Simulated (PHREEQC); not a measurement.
TMAH is added in steps, without added water, to 1 kg of water holding 0.0035 mol/kgw NH4HS and 1.5e-05 mol/kgw NaAsO2, at 20 °C. No oxygen is let in. CO2 from the air is kept out. Precipitation was switched off in this run.

Base run: PHREEQC, ion-association model, wateq4f.dat. Each further column changes one thing. The table gives H2AsO3- (mol/kgw).

```tsv
TMAH added (mol)	base	Davies equation for every ion	metal-ligand complexes left out	Debye-Hückel limiting law	all activity coefficients set to 1
0	2.51e-11	2.51e-11	2.51e-11	2.52e-11	…
0.0007187	4.68e-10	4.67e-10	4.68e-10	4.71e-10	…
0.001294	2.08e-9	2.08e-9	2.08e-9	2.10e-9	…
0.002012	1.03e-8	1.03e-8	1.03e-8	1.04e-8	9.11e-9
0.002587	4.13e-8	4.12e-8	4.13e-8	4.16e-8	…
0.003306	4.39e-7	4.38e-7	4.39e-7	4.41e-7	4.06e-7
0.003881	3.03e-6	3.02e-6	3.03e-6	3.03e-6	…
0.0046	8.25e-6	8.25e-6	8.25e-6	8.25e-6	8.25e-6
```

What belongs in the gaps?


- 0, all activity coefficients set to 1: 2.36e-11
- 0.0007187, all activity coefficients set to 1: 4.16e-10
- 0.001294, all activity coefficients set to 1: 1.84e-9
- 0.002587, all activity coefficients set to 1: 3.67e-8
- 0.003881, all activity coefficients set to 1: 2.98e-6

The polysulfide entries of wateq4f.dat were taken out for this run. (CH3)4N+ isn't in the database: it is added as a free cation with an ion size of 4 Å.
